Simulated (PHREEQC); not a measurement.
PHREEQC input (ion-association model, phreeqc.dat):

```
SOLUTION 1
  temp 25
  units mmol/kgw
  pH 7 charge
  Cl 1.4
  S(6) 0.7
  Fe(2) 0.7
END
```

Output (species under 1e-12 mol/kgw left out):

```
Initial solution 1.

-----------------------------Solution composition------------------------------

	Elements           Molality       Moles

	Cl                1.400e-03   1.400e-03
	Fe(2)             7.000e-04   7.000e-04
	S(6)              7.000e-04   7.000e-04

----------------------------Description of solution----------------------------

                                       pH  =   2.900      Charge balance
                                       pe  =   4.000
    Specific Conductance (µS/cm,  25°C)  = 704
                        Density (g/cm³)  =   0.99718
                               Volume (L)  =   1.00299
                        Activity of water  =   1.000
                 Ionic strength (mol/kgw)  =   3.912e-03
                       Mass of water (kg)  =   1.000e+00
                 Total alkalinity (eq/kg)  =  -1.400e-03
                       Temperature (°C)  =  25.00
                  Electrical balance (eq)  =  -5.127e-14
 Percent error, 100*(Cat-|An|)/(Cat+|An|)  =  -0.00
                               Iterations  =   6
                                  Total H  = 1.110138e+02
                                  Total O  = 5.550902e+01

----------------------------Distribution of species----------------------------

                                               Log       Log       Log    mole V
   Species          Molality    Activity  Molality  Activity     Gamma  cm³/mol

   H+              1.340e-03   1.259e-03    -2.873    -2.900    -0.027      0.00
   OH-             8.608e-12   8.038e-12   -11.065   -11.095    -0.030     -4.08
   H2O             5.551e+01   9.999e-01     1.744    -0.000     0.000     18.07
Cl            1.400e-03
   Cl-             1.399e-03   1.307e-03    -2.854    -2.884    -0.030     18.10
   FeCl+           9.770e-07   9.130e-07    -6.010    -6.040    -0.029     (0)
Fe(2)         7.000e-04
   Fe+2            6.574e-04   5.061e-04    -3.182    -3.296    -0.114    -22.04
   FeSO4           4.121e-05   4.125e-05    -4.385    -4.385     0.000     18.97
   FeCl+           9.770e-07   9.130e-07    -6.010    -6.040    -0.029     (0)
   FeHSO4+         3.653e-07   3.414e-07    -6.437    -6.467    -0.029     (0)
   FeOH+           1.359e-10   1.271e-10    -9.867    -9.896    -0.029     (0)
S(6)          7.000e-04
   SO4-2           5.984e-04   4.583e-04    -3.223    -3.339    -0.116     14.63
   HSO4-           6.003e-05   5.610e-05    -4.222    -4.251    -0.029     40.31
   FeSO4           4.121e-05   4.125e-05    -4.385    -4.385     0.000     18.97
   FeHSO4+         3.653e-07   3.414e-07    -6.437    -6.467    -0.029     (0)

------------------------------Saturation indices-------------------------------

  Phase               SI** log IAP   log K(298 K,   1 atm)

  H2(g)           -13.85    -16.95   -3.10  H2
  H2O(g)           -1.50     -0.00    1.50  H2O
  Melanterite      -4.43     -6.63   -2.21  FeSO4:7H2O
  O2(g)           -55.59    -58.48   -2.89  O2

**For a gas, SI = log10(fugacity). Fugacity = pressure * phi / 1 atm.
  For ideal gases, phi = 1.
```

Precipitation was switched off in this run. Species that the database lacks are ignored. Rows of some solids may be left out of the saturation table. The pe isn't typed and stays at its default of 4, so the indices of metals, sulfur and redox gases mean little.
